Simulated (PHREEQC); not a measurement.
PHREEQC input (ion-association model, wateq4f.dat):

```
SOLUTION 1
  temp 68
  units mol/kgw
  pH 7 charge
  N(5) 0.0068
  Pb 0.0022
  K 0.0024
  S(6) 0.00042
  Na 0.00084
END
```

Output (species under 1e-08 mol/kgw left out):

```
Initial solution 1.

-----------------------------Solution composition------------------------------

	Elements           Molality       Moles

	K                 2.400e-03   2.400e-03
	N(5)              6.800e-03   6.800e-03
	Na                8.400e-04   8.400e-04
	Pb                2.200e-03   2.200e-03
	S(6)              4.200e-04   4.200e-04

----------------------------Description of solution----------------------------

                                       pH  =   5.299      Charge balance
                                       pe  =   4.000
                        Activity of water  =   1.000
                 Ionic strength (mol/kgw)  =   9.476e-03
                       Mass of water (kg)  =   1.000e+00
                 Total alkalinity (eq/kg)  =  -5.091e-19
                       Temperature (°C)  =  68.00
                  Electrical balance (eq)  =   3.675e-17
 Percent error, 100*(Cat-|An|)/(Cat+|An|)  =   0.00
                               Iterations  =   6
                                  Total H  = 1.110124e+02
                                  Total O  = 5.552830e+01

----------------------------Distribution of species----------------------------

                                               Log       Log       Log    mole V
   Species          Molality    Activity  Molality  Activity     Gamma  cm³/mol

   H+              5.530e-06   5.023e-06    -5.257    -5.299    -0.042      0.00
   OH-             3.112e-08   2.783e-08    -7.507    -7.555    -0.049     (0)
   H2O             5.551e+01   9.998e-01     1.744    -0.000     0.000     18.40
K             2.400e-03
   K+              2.394e-03   2.142e-03    -2.621    -2.669    -0.048     (0)
   KSO4-           5.939e-06   5.343e-06    -5.226    -5.272    -0.046     (0)
N(5)          6.800e-03
   NO3-            6.677e-03   5.961e-03    -2.175    -2.225    -0.049     (0)
   PbNO3+          1.231e-04   1.103e-04    -3.910    -3.957    -0.048     (0)
Na            8.400e-04
   Na+             8.390e-04   7.528e-04    -3.076    -3.123    -0.047     (0)
   NaSO4-          9.809e-07   8.824e-07    -6.008    -6.054    -0.046     (0)
Pb            2.200e-03
   Pb+2            1.941e-03   1.251e-03    -2.712    -2.903    -0.191     (0)
   PbSO4           1.294e-04   1.296e-04    -3.888    -3.887     0.001     (0)
   PbNO3+          1.231e-04   1.103e-04    -3.910    -3.957    -0.048     (0)
   PbOH+           5.419e-06   4.855e-06    -5.266    -5.314    -0.048     (0)
   Pb2OH+3         3.654e-07   1.360e-07    -6.437    -6.867    -0.429     (0)
   Pb(SO4)2-2      1.946e-07   1.254e-07    -6.711    -6.902    -0.191     (0)
S(6)          4.200e-04
   SO4-2           2.830e-04   1.843e-04    -3.548    -3.734    -0.186     (0)
   PbSO4           1.294e-04   1.296e-04    -3.888    -3.887     0.001     (0)
   KSO4-           5.939e-06   5.343e-06    -5.226    -5.272    -0.046     (0)
   NaSO4-          9.809e-07   8.824e-07    -6.008    -6.054    -0.046     (0)
   HSO4-           2.935e-07   2.633e-07    -6.532    -6.580    -0.047     (0)
   Pb(SO4)2-2      1.946e-07   1.254e-07    -6.711    -6.902    -0.191     (0)

------------------------------Saturation indices-------------------------------

  Phase               SI** log IAP   log K(341 K,   1 atm)

  Anglesite         0.95     -6.64   -7.59  PbSO4
  H2(g)           -18.60    -21.91   -3.31  H2
  H2O(g)           -0.54     -0.00    0.54  H2O
  Larnakite         1.93      1.06   -0.87  PbO:PbSO4
  Litharge         -3.51      7.70   11.21  PbO
  Massicot         -3.66      7.70   11.36  PbO
  Minium          -22.51     41.68   64.20  Pb3O4
  Mirabilite      -10.62     -9.98    0.64  Na2SO4:10H2O
  O2(g)           -33.35    -36.43   -3.08  O2
  Pb(OH)2           0.84      7.70    6.86  Pb(OH)2
  Pb2O(OH)2       -10.81     15.39   26.20  PbO:Pb(OH)2
  Pb2O3           -27.05     33.99   61.04  Pb2O3
  Pb3O2SO4          0.27      8.75    8.48  PbSO4:2PbO
  Pb4(OH)6SO4      -4.65     16.45   21.10  Pb4(OH)6SO4
  Pb4O3SO4         -2.41     16.45   18.86  PbSO4:3PbO
  PbMetal         -15.21    -10.90    4.31  Pb
  PbO:0.3H2O       -5.28      7.70   12.98  PbO:0.33H2O
  Plattnerite     -16.47     26.29   42.77  PbO2
  Thenardite       -9.75     -9.98   -0.23  Na2SO4

**For a gas, SI = log10(fugacity). Fugacity = pressure * phi / 1 atm.
  For ideal gases, phi = 1.
```

This is a speciation only: nothing precipitates in the calculation. The solution is supersaturated, for example in Larnakite, Pb(OH)2, so a real one may precipitate; this is no full list. Away from 25 °C the constants follow the database's enthalpies or fits; those with neither stay at their 25 °C values. Rows of some solids may be left out of the saturation table. The pe isn't typed and stays at its default of 4, so the indices of metals, sulfur and redox gases mean little. Solids whose constants lack an enthalpy keep their 25 °C log K in the table.
